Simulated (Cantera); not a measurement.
Input: 1 mol CHF₃, 0.02 mol HCl, 2.7 mol F₂, equilibrated at 2898 K and 750 Torr.

Method: chemical equilibrium by Gibbs-energy minimisation in Cantera with the NASA 1993 tables (ideal gas, pure condensed phases). Gases not in the tables: C₂F₆ and larger saturated fluorocarbons. Rates play no part.

```
species    before    after
-------  --------  -------
F           0.674    0.786
HF          0.163    0.118
CF       0.000819   0.0557
CF₄        0.0885  4.46e-7
C₃          <1e-9   0.0125
CF₃        0.0102  1.22e-5
CF₂        0.0604   0.0173
C₂        1.72e-9  0.00163
C₅          <1e-9  9.70e-5
C₄          <1e-9  2.39e-5
C         2.43e-7  0.00394
C₂H         <1e-9  1.10e-5
ClF       5.21e-5  1.65e-7
```
Gas species are given as mole fractions.

Q: What was changed between the two runs?
A) pressure from 750 Torr to 308 Torr
B) pressure from 750 Torr to 2.70 Torr
C) temperature from 2898 K to 948 K
D) pressure from 750 Torr to 75.0 Torr

A: B, pressure from 750 Torr to 2.70 Torr
